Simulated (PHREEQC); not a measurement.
Consider water at 68 °C with 0.15 mol/kgw NiCl2, 0.00046 mol/kgw NaOH and 0.00027 mol/kgw MnSO4. It is in equilibrium with CO2 at log p = -3.4 (atm). Otherwise closed; pH follows from the charge balance.

The numbers come from PHREEQC with the ion-association model, wateq4f.dat.

Each row changes one thing in this solution. Precipitation was switched off in this run.

| case | pH | ionic strength (mol/kgw) | Cl- (mol/kgw) | HCO3- (mol/kgw) | CO3-2 (mol/kgw) | NaHCO3 (mol/kgw) | SI of Halite (NaCl) | SI of Nahcolite (NaHCO3) |
|---|---|---|---|---|---|---|---|---|
| as made | 6.24 | 0.390 | 0.266 | 7.28e-6 | 2.89e-9 | 8.20e-10 | -5.93 | -8.59 |
| NiCl2 from 0.15 to 0.075 mol/kgw | 6.37 | 0.208 | 0.141 | 9.35e-6 | 4.26e-9 | 1.21e-9 | -6.16 | -8.44 |
| NiCl2 replaced by MgCl2 at the same molality | 7.50 | 0.450 | 0.300 | 0.000134 | ___ | 1.46e-8 | -5.89 | -7.34 |
| MnSO4 left out | 6.24 | 0.389 | 0.266 | 7.28e-6 | 2.89e-9 | 8.20e-10 | -5.93 | -8.59 |
| 0.0051 mol/kgw MgCl2 added | 6.24 | 0.403 | 0.275 | ___ | 2.95e-9 | 8.20e-10 | -5.92 | -8.59 |
| MnSO4 from 0.00027 to 0.000243 mol/kgw | 6.24 | 0.390 | 0.266 | 7.28e-6 | 2.89e-9 | 8.20e-10 | -5.93 | -8.59 |
| MnSO4 from 0.00027 to 0.0027 mol/kgw | 6.24 | 0.393 | 0.266 | 7.32e-6 | 2.93e-9 | 8.22e-10 | -5.93 | -8.59 |
| NaOH replaced by Na2HAsO4 at the same molality | 6.16 | 0.390 | 0.266 | 6.08e-6 | 2.02e-9 | 1.37e-9 | ___ | -8.37 |
| NaOH from 0.00046 to 0.0023 mol/kgw | 6.65 | 0.389 | 0.266 | ___ | 1.93e-8 | 1.06e-8 | -5.23 | -7.48 |

Q: Fill in the missing entries.

A: 
- NiCl2 replaced by MgCl2 at the same molality, CO3-2 (mol/kgw): 1.00e-6
- 0.0051 mol/kgw MgCl2 added, HCO3- (mol/kgw): 7.34e-6
- NaOH replaced by Na2HAsO4 at the same molality, SI of Halite (NaCl): -5.63
- NaOH from 0.00046 to 0.0023 mol/kgw, HCO3- (mol/kgw): 1.88e-5

Some of these states are supersaturated (in Rhodochrosite, Magnesite (slow to form), for instance). In wateq4f.dat the enthalpy of Ni(OH)2 has the wrong sign, so its saturation index can't be trusted away from 25 °C. Away from 25 °C the constants follow the database's enthalpies or fits; those with neither stay at their 25 °C values.
